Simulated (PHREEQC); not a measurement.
Part of a PHREEQC output (ion-association model, phreeqc.dat) (species under 1e-09 mol/kgw left out):

```
Initial solution 1.

-----------------------------Solution composition------------------------------

	Elements           Molality       Moles

	F                 5.160e-02   5.160e-02
	N(-3)             2.720e-02   2.720e-02
	Si                1.600e-03   1.600e-03

----------------------------Description of solution----------------------------

                                       pH  =   3.263      Charge balance
                                       pe  =   4.000
    Specific Conductance (µS/cm,  25°C)  = 3140
                        Density (g/cm³)  =   0.99781
                               Volume (L)  =   1.00373
                        Activity of water  =   0.999
                 Ionic strength (mol/kgw)  =   2.942e-02
                       Mass of water (kg)  =   1.000e+00
                 Total alkalinity (eq/kg)  =  -2.440e-02
                       Temperature (°C)  =  25.00
                  Electrical balance (eq)  =  -5.271e-13
 Percent error, 100*(Cat-|An|)/(Cat+|An|)  =  -0.00
                               Iterations  =  12
                                  Total H  = 1.111392e+02
                                  Total O  = 5.550622e+01

----------------------------Distribution of species----------------------------

                                               Log       Log       Log    mole V
   Species          Molality    Activity  Molality  Activity     Gamma  cm³/mol

   H+              6.243e-04   5.462e-04    -3.205    -3.263    -0.058      0.00
   H2O             5.551e+01   9.988e-01     1.744    -0.001     0.000     18.07
F             5.160e-02
   F-              2.320e-02   1.961e-02    -1.634    -1.708    -0.073     -1.18
   HF              1.596e-02   1.606e-02    -1.797    -1.794     0.003     12.50
   SiF6-2          1.600e-03   8.533e-04    -2.796    -3.069    -0.273     43.10
   HF2-            1.421e-03   1.209e-03    -2.848    -2.918    -0.070     22.19
N(-3)         2.720e-02
   NH4+            2.720e-02   2.280e-02    -1.565    -1.642    -0.077     18.08
   NH3             2.363e-08   2.379e-08    -7.627    -7.624     0.003     24.42
Si            1.600e-03
   SiF6-2          1.600e-03   8.533e-04    -2.796    -3.069    -0.273     43.10

------------------------------Saturation indices-------------------------------

  Phase               SI** log IAP   log K(298 K,   1 atm)

  Chalcedony       -6.40     -9.95   -3.55  SiO2
  H2(g)           -14.57    -17.68   -3.10  H2
  H2O(g)           -1.50     -0.00    1.50  H2O
  NH3(g)           -9.42     -7.62    1.80  NH3
  O2(g)           -54.14    -57.03   -2.89  O2
  Quartz           -5.97     -9.95   -3.98  SiO2
  SiO2(a)          -7.24     -9.95   -2.71  SiO2

**For a gas, SI = log10(fugacity). Fugacity = pressure * phi / 1 atm.
  For ideal gases, phi = 1.
```

**Question.** What share of the F does its main species hold, and what mean charge does dissolved F carry?

**Answer.** F- holds 45 % of the F; over all its species the charge per F is -0.54.

No solid was allowed to form. SiF6-2 is the database's only silicon fluoride. Rows of some solids may be left out of the saturation table. The pe isn't typed and stays at its default of 4, so the indices of metals, sulfur and redox gases mean little. The printed conductance leaves out ions that have no diffusion coefficient in the database.
